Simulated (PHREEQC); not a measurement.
Part of a PHREEQC output (ion-association model, phreeqc.dat) (species under 1e-09 mol/kgw left out):

```
Initial solution 1.

-----------------------------Solution composition------------------------------

	Elements           Molality       Moles

	C(4)              1.021e-05   1.021e-05  Equilibrium with CO2(g)
	Cl                2.000e-01   2.000e-01
	Li                2.400e-02   2.400e-02
	Mn(2)             5.600e-03   5.600e-03
	S(6)              1.760e-02   1.760e-02

----------------------------Description of solution----------------------------

                                       pH  =   0.833      Charge balance
                                       pe  =   4.000
    Specific Conductance (µS/cm,  25°C)  = 64160
                        Density (g/cm³)  =   1.00226
                               Volume (L)  =   1.00719
                        Activity of water  =   0.993
                 Ionic strength (mol/kgw)  =   2.260e-01
                       Mass of water (kg)  =   1.000e+00
                 Total alkalinity (eq/kg)  =  -2.000e-01
                       Total CO2 (mol/kg)  =   1.021e-05
                       Temperature (°C)  =  25.00
                  Electrical balance (eq)  =   6.787e-15
 Percent error, 100*(Cat-|An|)/(Cat+|An|)  =   0.00
                               Iterations  =  18
                                  Total H  = 1.112124e+02
                                  Total O  = 5.557664e+01

----------------------------Distribution of species----------------------------

                                               Log       Log       Log    mole V
   Species          Molality    Activity  Molality  Activity     Gamma  cm³/mol

   H+              1.854e-01   1.470e-01    -0.732    -0.833    -0.101      0.00
   H2O             5.551e+01   9.927e-01     1.744    -0.003     0.000     18.07
C(4)          1.021e-05
   CO2             1.021e-05   1.076e-05    -4.991    -4.968     0.023     34.43
Cl            2.000e-01
   Cl-             1.988e-01   1.405e-01    -0.702    -0.852    -0.151     18.48
   MnCl+           1.066e-03   7.790e-04    -2.972    -3.108    -0.136     -2.87
   MnCl2           4.535e-05   4.777e-05    -4.343    -4.321     0.023     85.89
   MnCl3-          2.529e-06   1.848e-06    -5.597    -5.733    -0.136     44.33
Li            2.400e-02
   Li+             2.392e-02   1.793e-02    -1.621    -1.746    -0.125     -1.00
   LiSO4-          8.130e-05   5.942e-05    -4.090    -4.226    -0.136     (0)
Mn(2)         5.600e-03
   Mn+2            4.312e-03   1.361e-03    -2.365    -2.866    -0.501    -17.43
   MnCl+           1.066e-03   7.790e-04    -2.972    -3.108    -0.136     -2.87
   MnSO4           1.745e-04   1.838e-04    -3.758    -3.736     0.023     22.54
   MnCl2           4.535e-05   4.777e-05    -4.343    -4.321     0.023     85.89
   MnCl3-          2.529e-06   1.848e-06    -5.597    -5.733    -0.136     44.33
S(6)          1.760e-02
   HSO4-           1.463e-02   1.085e-02    -1.835    -1.965    -0.130     40.68
   SO4-2           2.717e-03   7.593e-04    -2.566    -3.120    -0.554     16.19
   MnSO4           1.745e-04   1.838e-04    -3.758    -3.736     0.023     22.54
   LiSO4-          8.130e-05   5.942e-05    -4.090    -4.226    -0.136     (0)

------------------------------Saturation indices-------------------------------

  Phase               SI** log IAP   log K(298 K,   1 atm)

  CO2(g)           -3.50     -4.97   -1.47  CO2	 Pressure   0.0 atm, phi 1.000
  H2(g)            -9.71    -12.82   -3.10  H2
  H2O(g)           -1.51     -0.00    1.50  H2O
  Hausmannite     -54.98      6.05   61.03  Mn3O4
  Manganite       -21.71      3.63   25.34  MnOOH
  O2(g)           -63.86    -66.76   -2.89  O2
  Pyrochroite     -16.41     -1.21   15.20  Mn(OH)2
  Pyrolusite      -32.92      8.46   41.38  MnO2:H2O
  Rhodochrosite   -11.72    -22.85  -11.13  MnCO3

**For a gas, SI = log10(fugacity). Fugacity = pressure * phi / 1 atm.
  For ideal gases, phi = 1.
```

What share of the S does its main species hold, and what mean charge does dissolved S carry?

HSO4- holds 83 % of the S; over all its species the charge per S is -1.14.

No solid was allowed to form. Rows of some solids may be left out of the saturation table. The pe isn't typed and stays at its default of 4, so the indices of metals, sulfur and redox gases mean little.
